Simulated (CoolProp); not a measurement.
The fluid at 298.15 K and 0.00846 MPa is compressed adiabatically to 0.0386 MPa with isentropic efficiency 0.75. The same conditions are run with several fluids, on thermodynamics alone (safety and materials aside).

Values from CoolProp's reference Helmholtz-energy equation of state of each fluid (acetone: Lemmon 2006; R236FA: Pan 2012; R1336mzz(E): Akasaka 2023; C2F6 (R116): Lemmon 2006; CF3OCH3 (HFE-143m): Akasaka 2012).

Question: Rank acetone, R236FA, R1336mzz(E), C2F6 (R116), CF3OCH3 (HFE-143m) by work (kJ/kg), highest first.

Answer: acetone (93.0), CF3OCH3 (HFE-143m) (53.5), C2F6 (R116) (38.5), R236FA (34.5), R1336mzz(E) (31.9)

| fluid | final temperature (K) | final density (kg/m³) |
|---|---|---|
| acetone | 366.1 | 0.745 |
| R236FA | 339.0 | 2.10 |
| R1336mzz(E) | 336.8 | 2.28 |
| C2F6 (R116) | 346.0 | 1.86 |
| CF3OCH3 (HFE-143m) | 354.0 | 1.32 |
